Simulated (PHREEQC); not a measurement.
A solution holds 0.0036 mol CuCl2, 0.0036 mol NaOH, 3.1e-05 mol HNO3 and 6.4e-05 mol SrBr2 per kg of water, at 40 °C. Closed to the air; pH follows from the charge balance.

All values are PHREEQC results (ion-association model, wateq4f.dat), not measurements.

Q: Give the saturation index SI = log(IAP/K) of Cu2(OH)3NO3 (Cu2(OH)3NO3), Atacamite (Cu2(OH)3Cl), Cu(OH)2 (Cu(OH)2), Tenorite (CuO), before anything precipitates. Which could form?

A: Cu2(OH)3NO3 +0.44; Atacamite +4.75; Cu(OH)2 +2.16; Tenorite +3.18. Supersaturated: Cu2(OH)3NO3, Atacamite, Cu(OH)2, Tenorite. (pH 6.91.)

Constants without temperature data keep their 25 °C values here. The database's constant for dissolved Cu(OH)2 is higher than later reviews accept.

A positive SI says that a solid can form, not how fast.
